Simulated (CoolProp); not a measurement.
A simple Rankine cycle with diethyl ether: condensing at 293.15 K, boiler at 2.48 MPa, turbine inlet 444.5 K, turbine efficiency 0.75, pump efficiency 0.7, no recuperator. Each further row changes one setting.

Computed with CoolProp (reference Helmholtz-energy equation of state, Thol 2014).

| case | thermal efficiency (%) | net work (kJ/kg) | heat in (kJ/kg) | turbine exit temperature (K) | volume ratio over the turbine |
|---|---|---|---|---|---|
| as stated | 17.4 | 99.6 | 573 | 352.2 | 55.8 |
| turbine inlet 464.5 K | 17.4 | 110 | 634 | 378.9 | 49.0 |
| condensing temperature 285.15 K | 18.3 | 109 | 592 | 347.0 | 76.6 |
| boiler pressure 1.74 MPa | 16.4 | 99.9 | 609 | 371.4 | 32.0 |
| turbine efficiency 0.65 | 14.9 | 85.7 | 573 | 359.8 | 57.1 |
